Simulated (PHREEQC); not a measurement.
Predominance of Cu at 25 °C: total Cu 2e-05 mol/kgw, P 0.1, Cl 0.00016, in an inert sodium salt; pH is set by adding NaOH or an inert acid, and the ionic strength runs from 0.31 to 0.90 mol/kgw over the map. No CO2 enters from the air. The second axis is pe, inside the stability field of water, with full redox equilibrium. Only these solids could form: Tenorite, Atacamite, Cu3(PO4)2:3H2O, CuMetal, Cuprite, Nantokite.  Each point names the form that holds most of the Cu.

All values are PHREEQC results (ion-association model, wateq4f.dat), not measurements.

### Question
Which form predominates at each of these points? (1) pH 4, pe 11 (Eh 0.65 V); (2) pH 11, pe 5 (Eh 0.30 V); (3) pH 1, pe 17 (Eh 1.01 V); (4) pH 12, pe -2.5 (Eh -0.15 V); (5) pH 12, pe 5 (Eh 0.30 V); (6) pH 1, pe 0.5 (Eh 0.03 V).

### Answer
(1) Cu+2; (2) Tenorite (solid); (3) Cu+2; (4) Cuprite (solid); (5) Tenorite (solid); (6) CuMetal (solid).

Phases and species missing from the database can't appear, and slow reactions may keep a real system off this map. H3PO4, which wateq4f.dat lacks, is added to it with the constant of phreeqc.dat. The database has no phosphate complexes of Cu. Bromine and chlorine redox is not in the database.
